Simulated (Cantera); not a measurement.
A Cantera script and its output.

```python
import numpy as np
import cantera as ct

gas = ct.Solution("gri30.yaml")


def delay(T, t_max=10):
    gas.TPX = T, 180000, {'C2H4': 1, 'O2': 2.5, 'N2': 16.2}
    reactor = ct.IdealGasConstPressureReactor(gas, clone=False)
    net = ct.ReactorNet([reactor])
    net.rtol, net.atol = 1e-8, 1e-16
    while net.time < t_max:
        t_old, T_old = net.time, reactor.T
        net.step()
        if reactor.T > T + 400:  # ignition: a rise of 400 K
            return t_old + (T + 400 - T_old) / (reactor.T - T_old) * (net.time - t_old)
    return np.nan


taus = []
for T in [1100, 1150, 1200, 1250, 1300, 1350, 1400, 1450, 1500, 1550]:
    taus.append(delay(T))
    print(f"T0 = {T:6g} K   tau = {taus[-1]:.4e} s")
```

Output:

```
T0 =   1100 K   tau = 1.3027e-02 s
T0 =   1150 K   tau = 2.6462e-03 s
T0 =   1200 K   tau = 6.5175e-04 s
T0 =   1250 K   tau = 2.0207e-04 s
T0 =   1300 K   tau = 9.7505e-05 s
T0 =   1350 K   tau = 6.0910e-05 s
T0 =   1400 K   tau = 4.2967e-05 s
T0 =   1450 K   tau = 3.2445e-05 s
T0 =   1500 K   tau = 2.5592e-05 s
T0 =   1550 K   tau = 2.0811e-05 s
```

Computed with Cantera and GRI-Mech 3.0 (53 species, 325 reactions). GRI-Mech 3.0 was tuned for natural gas; its chemistry of ethylene as a main component is partial and can be far from experiment. Where the delays flatten at high temperature, the 400 K rule measures the pace of heat release, not the induction time.
